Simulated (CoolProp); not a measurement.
A single-stage vapour-compression cycle with acetone: evaporating at 277.15 K (dew point), condensing at 327.15 K (bubble point), superheat 5 K, subcooling 2 K, compressor efficiency 0.8, no pressure losses. Each further row changes one setting.

The numbers come from the reference Helmholtz-energy equation of state, Lemmon 2006 in CoolProp. It is a short technical equation, of lower accuracy than the large ones.

```csv
case,cooling COP,pressure ratio,discharge temperature (K),refrigerating effect (kJ/kg),volumetric capacity (kJ/m³)
as stated,3.90,8.24,370.6,458,132
evaporating temperature 282.15 K,4.47,?,365.4,?,169
condensing temperature 322.15 K,?,6.90,?,469,135
subcooling 7 K,3.99,8.24,370.6,469,135
superheat 15 K,3.87,8.24,?,?,?
compressor efficiency 0.7,3.41,8.24,?,458,132
```

Problem. Fill in the missing entries.

Solution. 
- evaporating temperature 282.15 K, pressure ratio: 6.41
- evaporating temperature 282.15 K, refrigerating effect (kJ/kg): 464
- condensing temperature 322.15 K, cooling COP: 4.39
- condensing temperature 322.15 K, discharge temperature (K): 363.0
- superheat 15 K, discharge temperature (K): 381.5
- superheat 15 K, refrigerating effect (kJ/kg): 471
- superheat 15 K, volumetric capacity (kJ/m³): 130
- compressor efficiency 0.7, discharge temperature (K): 381.2
